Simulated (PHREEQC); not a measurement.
PHREEQC input (Pitzer model, pitzer.dat):

```
SOLUTION 1
  temp 25
  units mol/kgw
  pH 7 charge
  Cl 3.96
  Li 2.7
  Ca 0.47
  Mg 0.16
END
```

Output:

```
Initial solution 1.

-----------------------------Solution composition------------------------------

	Elements           Molality       Moles

	Ca                4.700e-01   4.700e-01
	Cl                3.960e+00   3.960e+00
	Li                2.700e+00   2.700e+00
	Mg                1.600e-01   1.600e-01

----------------------------Description of solution----------------------------

                                       pH  =   5.806      Charge balance
                                       pe  =   4.000
    Specific Conductance (µS/cm,  25°C)  = 164768
                        Density (g/cm³)  =   1.10253
                               Volume (L)  =   1.07195
                        Activity of water  =   0.830
                 Ionic strength (mol/kgw)  =   4.590e+00
                       Mass of water (kg)  =   1.000e+00
                 Total alkalinity (eq/kg)  =   1.512e-16
                       Temperature (°C)  =  25.00
                  Electrical balance (eq)  =   9.262e-14
 Percent error, 100*(Cat-|An|)/(Cat+|An|)  =   0.00
                               Iterations  =  11
                         Gamma iterations  =   5
                      Osmotic coefficient  =   1.42061
                         Density of water  =   0.99704
                                  Total H  = 1.110124e+02
                                  Total O  = 5.550622e+01

----------------------------Distribution of species----------------------------

                                                    MacInnes  MacInnes
                                MacInnes       Log       Log       Log    mole V
   Species          Molality    Activity  Molality  Activity     Gamma  cm³/mol

   H+              3.583e-07   1.564e-06    -6.446    -5.806     0.640      0.00
   OH-             7.601e-08   5.372e-09    -7.119    -8.270    -1.151      2.89
   H2O             5.551e+01   8.298e-01     1.744    -0.081     0.000     18.07
Ca            4.700e-01
   Ca+2            4.700e-01   9.051e-01    -0.328    -0.043     0.285    -14.83
Cl            3.960e+00
   Cl-             3.960e+00   2.320e+00     0.598     0.366    -0.232     19.87
Li            2.700e+00
   Li+             2.700e+00   9.158e+00     0.431     0.962     0.530      0.08
Mg            1.600e-01
   Mg+2            1.600e-01   4.569e-01    -0.796    -0.340     0.456    -18.39
   MgOH+           2.823e-07   3.765e-07    -6.549    -6.424     0.125     (0)

------------------------------Saturation indices-------------------------------

  Phase               SI** log IAP   log K(298 K,   1 atm)

  Bischofite       -4.69     -0.10    4.59  MgCl2:6H2O
  Brucite          -6.00    -16.88  -10.88  Mg(OH)2
  H2O(g)           -1.58     -0.08    1.50  H2O
  MgCl2_2H2O      -14.33      0.23   14.56  MgCl2:2H2O
  MgCl2_4H2O       -6.91      0.07    6.98  MgCl2:4H2O
  Portlandite     -11.39    -16.58   -5.19  Ca(OH)2

**For a gas, SI = log10(fugacity). Fugacity = pressure * phi / 1 atm.
  For ideal gases, phi = 1.
```

This is a speciation only: nothing precipitates in the calculation. Rows of some solids may be left out of the saturation table. The pe isn't typed and stays at its default of 4, so the indices of metals, sulfur and redox gases mean little.
